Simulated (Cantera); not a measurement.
What does this Cantera script print?

```python
import numpy as np
import cantera as ct

gas_names = """
    C CCL CCL2 CCL3 CCL4 C2 C2CL2 C2CL4 C2CL6 C3 C4 C5 CL CL2 Si SiC SiC2 SiCL SiCL2 SiCL3 SiCL4 Si2
    Si2C Si3
""".split()
cond_names = """
    C(gr) Si(cr) Si(L) SiC(b)
""".split()


# ... load() reads the species with a 1 bar reference pressure and builds the phases ...
atoms = {
    'CCl4': {'C': 1, 'CL': 4},
    'Si': {'Si': 1},
}
top_T = {'C(gr)': 4500, 'SiC(b)': 3050}  # K; cautious upper limits of use, not melting points


# ... equilibrate(T, P, feed) seeds the gas with the atoms and calls Mixture.equilibrate('TP', solver="vcs", rtol=1e-11, max_steps=5000) ...
results = []
feed = {'CCl4': 1, 'Si': 0.048}  # mol
T = 1148  # K
P = 1.3  # Pa
mix = equilibrate(T, P, feed)
results.append((T, P, feed, dict(zip(mix.species_names, mix.species_moles))))
x = sorted(zip(gas.X, gas.species_names), reverse=True)
print(f"T = {T:g} K  P = {P:g} Pa  gas = {mix.phase_moles(0):.4g} mol")
print("   x: " + "  ".join(f"{s} {v:.3e}" for v, s in x if v > 0.001))
print("   condensed (mol): " + ("  ".join(f"{mix.phase(i).name} {mix.phase_moles(i):.4g}"
      for i in range(1, mix.n_phases) if mix.phase_moles(i) > 1e-12) or "none"))
```

Result:

```
T = 1148 K  P = 1.3 Pa  gas = 2.621 mol
   x: CL 5.104e-01  CL2 4.713e-01  SiCL4 1.831e-02
   condensed (mol): C(gr) 1
```

Cantera equilibrium calculation (NASA polynomials, part measured and part estimated; ideal gas, pure solids and liquids).
